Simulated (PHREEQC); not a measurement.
Part of a PHREEQC output (ion-association model, wateq4f.dat) (species under 1e-09 mol/kgw left out):

```
Initial solution 1.

-----------------------------Solution composition------------------------------

	Elements           Molality       Moles

	F                 1.880e-01   1.880e-01
	Na                1.360e-01   1.360e-01

----------------------------Description of solution----------------------------

                                       pH  =   3.854      Charge balance
                                       pe  =   4.000
                        Activity of water  =   0.995
                 Ionic strength (mol/kgw)  =   1.316e-01
                       Mass of water (kg)  =   1.000e+00
                 Total alkalinity (eq/kg)  =  -5.200e-02
                       Temperature (°C)  =  60.00
                  Electrical balance (eq)  =  -7.208e-12
 Percent error, 100*(Cat-|An|)/(Cat+|An|)  =  -0.00
                               Iterations  =   8
                                  Total H  = 1.110644e+02
                                  Total O  = 5.550622e+01

----------------------------Distribution of species----------------------------

                                               Log       Log       Log    mole V
   Species          Molality    Activity  Molality  Activity     Gamma  cm³/mol

   H+              1.742e-04   1.401e-04    -3.759    -3.854    -0.095      0.00
   H2O             5.551e+01   9.949e-01     1.744    -0.002     0.000     18.32
F             1.880e-01
   F-              1.144e-01   8.308e-02    -0.941    -1.080    -0.139     (0)
   HF              3.312e-02   3.414e-02    -1.480    -1.467     0.013     (0)
   HF2-            1.717e-02   1.247e-02    -1.765    -1.904    -0.139     (0)
   NaF             4.587e-03   4.728e-03    -2.338    -2.325     0.013     (0)
   H2F2            7.700e-04   7.937e-04    -3.114    -3.100     0.013     (0)
Na            1.360e-01
   Na+             1.314e-01   9.890e-02    -0.881    -1.005    -0.123     (0)
   NaF             4.587e-03   4.728e-03    -2.338    -2.325     0.013     (0)

------------------------------Saturation indices-------------------------------

  Phase               SI** log IAP   log K(333 K,   1 atm)

  H2(g)           -15.71    -18.99   -3.29  H2
  H2O(g)           -0.70     -0.00    0.70  H2O
  O2(g)           -41.23    -44.29   -3.06  O2

**For a gas, SI = log10(fugacity). Fugacity = pressure * phi / 1 atm.
  For ideal gases, phi = 1.
```

### Question
What share of the F does its main species hold, and what mean charge does dissolved F carry?

### Answer
F- holds 61 % of the F; over all its species the charge per F is -0.70.

No solid was allowed to form. Species that the database lacks are ignored. Away from 25 °C the constants follow the database's enthalpies or fits; those with neither stay at their 25 °C values. Rows of some solids may be left out of the saturation table. The pe isn't typed and stays at its default of 4, so the indices of metals, sulfur and redox gases mean little. Solids whose constants lack an enthalpy keep their 25 °C log K in the table.
